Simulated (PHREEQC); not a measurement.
A solution holds 19 mmol/kgw HF, 1.8 mmol/kgw H2SiF6 and 0.36 mmol/kgw H3AsO4, at 40 °C. Closed to the air; pH follows from the charge balance.

Model: ion-association model, wateq4f.dat, run in PHREEQC.

Question: Give the saturation index SI = log(IAP/K) of Chalcedony (SiO2), SiO2(a) (SiO2), before anything precipitates. Which could form?

Answer: Chalcedony -3.18; SiO2(a) -3.98. All of them are undersaturated. (pH 2.29.)

At this temperature some constants are extrapolated from 25 °C, and those without enthalpy data are left unchanged. SiF6-2 is the database's only silicon fluoride.
